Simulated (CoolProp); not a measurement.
A single-stage vapour-compression cycle with CHF3 (R23): evaporating at 221.15 K (dew point), condensing at 280.15 K (bubble point), superheat 8 K, subcooling 2 K, compressor efficiency 0.85, no pressure losses. Each further row changes one setting.

Values from CoolProp's reference Helmholtz-energy equation of state, Penoncello 2003.

```json
[
 {"case": "as stated", "cooling COP": "2.06", "pressure ratio": "6.81", "discharge temperature (K)": "339.2", "refrigerating effect (kJ/kg)": "133", "volumetric capacity (kJ/m³)": "2370"},
 {"case": "evaporating temperature 226.15 K", "cooling COP": "2.37", "pressure ratio": "5.56", "discharge temperature (K)": "333.2", "refrigerating effect (kJ/kg)": "(withheld)", "volumetric capacity (kJ/m³)": "2920"},
 {"case": "condensing temperature 275.15 K", "cooling COP": "2.39", "pressure ratio": "5.97", "discharge temperature (K)": "(withheld)", "refrigerating effect (kJ/kg)": "142", "volumetric capacity (kJ/m³)": "(withheld)"},
 {"case": "subcooling 7 K", "cooling COP": "2.21", "pressure ratio": "6.81", "discharge temperature (K)": "339.2", "refrigerating effect (kJ/kg)": "142", "volumetric capacity (kJ/m³)": "(withheld)"},
 {"case": "superheat 18 K", "cooling COP": "2.06", "pressure ratio": "6.81", "discharge temperature (K)": "(withheld)", "refrigerating effect (kJ/kg)": "141", "volumetric capacity (kJ/m³)": "2370"},
 {"case": "compressor efficiency 0.75", "cooling COP": "(withheld)", "pressure ratio": "6.81", "discharge temperature (K)": "348.0", "refrigerating effect (kJ/kg)": "133", "volumetric capacity (kJ/m³)": "2370"}
]
```

Task: What belongs in the gaps?

Result: 
- evaporating temperature 226.15 K, refrigerating effect (kJ/kg): 134
- condensing temperature 275.15 K, discharge temperature (K): 330.7
- condensing temperature 275.15 K, volumetric capacity (kJ/m³): 2530
- subcooling 7 K, volumetric capacity (kJ/m³): 2540
- superheat 18 K, discharge temperature (K): 351.3
- compressor efficiency 0.75, cooling COP: 1.82
